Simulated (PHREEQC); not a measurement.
PHREEQC input (ion-association model, wateq4f.dat):

```
SOLUTION_SPECIES
  PO4-3 + 3H+ = H3PO4  # constants of phreeqc.dat
    -log_k 21.721
    -delta_h -10.1 kJ
SOLUTION 1
  temp 25
  units mol/kgw
  pH 7 charge
  S(-2) 0.24
  Na 0.48
  P 0.033
  K 0.0084
END
```

Output (species under 1e-12 mol/kgw left out):

```
Initial solution 1.

-----------------------------Solution composition------------------------------

	Elements           Molality       Moles

	K                 8.400e-03   8.400e-03
	Na                4.800e-01   4.800e-01
	P                 3.300e-02   3.300e-02
	S(-2)             2.400e-01   2.400e-01

----------------------------Description of solution----------------------------

                                       pH  =  12.378      Charge balance
                                       pe  =   4.000
                        Activity of water  =   0.986
                 Ionic strength (mol/kgw)  =   6.926e-01
                       Mass of water (kg)  =   1.000e+00
                 Total alkalinity (eq/kg)  =   4.554e-01
                       Temperature (°C)  =  25.00
                  Electrical balance (eq)  =  -4.552e-15
 Percent error, 100*(Cat-|An|)/(Cat+|An|)  =  -0.00
                               Iterations  =  14
                                  Total H  = 1.111808e+02
                                  Total O  = 5.567710e+01

----------------------------Distribution of species----------------------------

                                               Log       Log       Log    mole V
   Species          Molality    Activity  Molality  Activity     Gamma  cm³/mol

   OH-             3.888e-02   2.360e-02    -1.410    -1.627    -0.217     (0)
   H2O             5.551e+01   9.864e-01     1.744    -0.006     0.000     18.07
K             8.400e-03
   K+              8.390e-03   5.215e-03    -2.076    -2.283    -0.207     (0)
   KHPO4-          9.861e-06   6.645e-06    -5.006    -5.178    -0.171     (0)
Na            4.800e-01
   Na+             4.794e-01   3.387e-01    -0.319    -0.470    -0.151     (0)
   NaHPO4-         6.405e-04   4.316e-04    -3.193    -3.365    -0.171     (0)
P             3.300e-02
   PO4-3           2.894e-02   7.040e-04    -1.538    -3.152    -1.614     (0)
   HPO4-2          3.408e-03   6.535e-04    -2.467    -3.185    -0.717     (0)
   NaHPO4-         6.405e-04   4.316e-04    -3.193    -3.365    -0.171     (0)
   KHPO4-          9.861e-06   6.645e-06    -5.006    -5.178    -0.171     (0)
   H2PO4-          6.536e-09   4.405e-09    -8.185    -8.356    -0.171     (0)
S(-2)         2.400e-01
   HS-             1.254e-01   7.611e-02    -0.902    -1.119    -0.217     (0)
   S-2             1.146e-01   2.197e-02    -0.941    -1.658    -0.717     (0)
   H2S             2.375e-07   2.785e-07    -6.624    -6.555     0.069     (0)

------------------------------Saturation indices-------------------------------

  Phase               SI** log IAP   log K(298 K,   1 atm)

  H2(g)           -32.76    -35.91   -3.15  H2
  H2O(g)           -1.52     -0.01    1.51  H2O
  H2S(g)           -5.56     -6.56   -1.00  H2S
  O2(g)           -17.69    -20.58   -2.89  O2
  Sulfur           21.37      6.34  -15.03  S

**For a gas, SI = log10(fugacity). Fugacity = pressure * phi / 1 atm.
  For ideal gases, phi = 1.
```

This is a speciation only: nothing precipitates in the calculation. With this much S-2 the pH rests on the database's HS-/S-2 constant; if that pK is higher, the solution is more alkaline. H3PO4, which wateq4f.dat lacks, is added to it with the constant of phreeqc.dat. The database's pK near 12.9 for HS-/S-2 is now thought far too low, so its S-2 is overstated. The polysulfide entries of wateq4f.dat were taken out for this run. Rows of some solids may be left out of the saturation table. The pe isn't typed and stays at its default of 4, so the indices of metals, sulfur and redox gases mean little.
